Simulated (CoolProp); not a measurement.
A single-stage vapour-compression cycle with the fluid: evaporating at 277.15 K (dew point), condensing at 312.15 K (bubble point), superheat 5 K, subcooling 8 K, compressor efficiency 0.85, no pressure losses. The same conditions are run with several fluids, on thermodynamics alone (safety and materials aside).

Values from CoolProp's reference Helmholtz-energy equation of state of each fluid (isobutane: Bücker 2006; R141b: Lemmon 2006; 1-butene: Lemmon 2005; R507A: Lemmon 2003; R142b: Lemmon 2006; R236FA: Pan 2012). Blends and air are pseudo-pure fits.

| fluid | cooling COP | pressure ratio | discharge temperature (K) | refrigerating effect (kJ/kg) | volumetric capacity (kJ/m³) |
|---|---|---|---|---|---|
| isobutane | 6.13 | ? | ? | 294 | 1400 |
| R141b | 6.34 | 3.82 | 327.6 | 209 | 356 |
| 1-butene | ? | ? | 322.4 | 328 | ? |
| R507A | 5.61 | ? | 323.2 | 124 | 4380 |
| R142b | ? | 3.03 | 324.0 | ? | 1400 |
| R236FA | 6.06 | 3.35 | 313.9 | 128 | 1100 |

### Question
Fill in the missing entries.

### Answer

- isobutane, pressure ratio: 2.87
- isobutane, discharge temperature (K): 317.1
- 1-butene, cooling COP: 6.21
- 1-butene, pressure ratio: 2.99
- 1-butene, volumetric capacity (kJ/m³): 1230
- R507A, pressure ratio: 2.58
- R142b, cooling COP: 6.19
- R142b, refrigerating effect (kJ/kg): 185
